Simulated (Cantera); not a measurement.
Cantera with NASA thermochemical tables; ideal gases at 1 bar, condensed phases pure. Values are per mole of reaction as written; species without (g) are pure solids or liquids, kept so even where they would boil at 1 bar.

O3(g) + 3 Ca = 3 CaO

```tsv
T (K)	ΔH° (kJ)	ΔS° (J/K)	ΔG° (kJ)	log10 K	condensed phases
300	?	?	?	?	Ca(s), CaO(s)
1423	?	?	?	?	Ca(l), CaO(s)
1473	-2068.6	-265.4	-1677.7	59.49	Ca(l), CaO(s)
1523	-2068.8	-265.5	-1664.5	57.09	Ca(l), CaO(s)
1573	-2069.0	-265.6	-1651.2	54.83	Ca(l), CaO(s)
1623	-2069.2	-265.8	-1637.9	52.71	Ca(l), CaO(s)
1673	-2069.4	-265.9	-1624.6	50.72	Ca(l), CaO(s)
1723	-2069.7	-266.0	-1611.3	48.85	Ca(l), CaO(s)
1773	-2069.9	-266.2	-1598.0	47.08	Ca(l), CaO(s)
1823	-2070.2	-266.3	-1584.7	45.41	Ca(l), CaO(s)
```

### Question
Some entries are withheld; supply them.

### Answer

- 300, ΔH° (kJ): -2047.0
- 300, ΔS° (J/K): -251.8
- 300, ΔG° (kJ): -1971.5
- 300, log10 K: 343.26
- 1423, ΔH° (kJ): -2068.4
- 1423, ΔS° (J/K): -265.2
- 1423, ΔG° (kJ): -1691.0
- 1423, log10 K: 62.07
